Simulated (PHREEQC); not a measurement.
Part of a PHREEQC output (ion-association model, phreeqc.dat) (species under 1e-09 mol/kgw left out):

```
Initial solution 1.

-----------------------------Solution composition------------------------------

	Elements           Molality       Moles

	Cl                1.600e-02   1.600e-02
	Li                9.600e-03   9.600e-03
	N(-3)             9.940e-02   9.940e-02

----------------------------Description of solution----------------------------

                                       pH  =  10.601      Charge balance
                                       pe  =   4.000
    Specific Conductance (µS/cm,  20°C)  = 1752
                        Density (g/cm³)  =   0.99791
                               Volume (L)  =   1.00444
                        Activity of water  =   0.998
                 Ionic strength (mol/kgw)  =   1.631e-02
                       Mass of water (kg)  =   1.000e+00
                 Total alkalinity (eq/kg)  =   9.300e-02
                       Temperature (°C)  =  20.00
                  Electrical balance (eq)  =  -6.443e-14
 Percent error, 100*(Cat-|An|)/(Cat+|An|)  =  -0.00
                               Iterations  =   8
                                  Total H  = 1.113177e+02
                                  Total O  = 5.550653e+01

----------------------------Distribution of species----------------------------

                                               Log       Log       Log    mole V
   Species          Molality    Activity  Molality  Activity     Gamma  cm³/mol

   OH-             3.101e-04   2.724e-04    -3.508    -3.565    -0.056     -4.23
   H2O             5.551e+01   9.979e-01     1.744    -0.001     0.000     18.05
Cl            1.600e-02
   Cl-             1.600e-02   1.407e-02    -1.796    -1.852    -0.056     17.99
Li            9.600e-03
   Li+             9.600e-03   8.524e-03    -2.018    -2.069    -0.052     -1.18
N(-3)         9.940e-02
   NH3             9.269e-02   9.304e-02    -1.033    -1.031     0.002     24.19
   NH4+            6.710e-03   5.865e-03    -2.173    -2.232    -0.058     17.87

------------------------------Saturation indices-------------------------------

  Phase               SI** log IAP   log K(293 K,   1 atm)

  H2(g)           -29.24    -32.33   -3.09  H2
  H2O(g)           -1.63     -0.00    1.63  H2O
  NH3(g)           -2.93     -1.03    1.90  NH3
  O2(g)           -26.51    -29.36   -2.85  O2

**For a gas, SI = log10(fugacity). Fugacity = pressure * phi / 1 atm.
  For ideal gases, phi = 1.
```

Task: What share of the N does its main species hold, and what mean charge does dissolved N carry?

Result: NH3 holds 93 % of the N; over all its species the charge per N is 0.07.

No solid was allowed to form. Rows of some solids may be left out of the saturation table. The pe isn't typed and stays at its default of 4, so the indices of metals, sulfur and redox gases mean little.
